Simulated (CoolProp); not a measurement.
Model: reference Helmholtz-energy equation of state, Akasaka 2012, in CoolProp.

**Question.** For CF3OCH3 (HFE-143m), give the phase and the cp (kJ/(kg K)), fugacity coefficient at 86.55 °C and 5.3 MPa; 96.55 °C and 5.3 MPa.

**Answer.** 
- 86.55 °C and 5.3 MPa: liquid; cp 1.76, fugacity coefficient 0.375
- 96.55 °C and 5.3 MPa: liquid; cp 1.90, fugacity coefficient 0.430
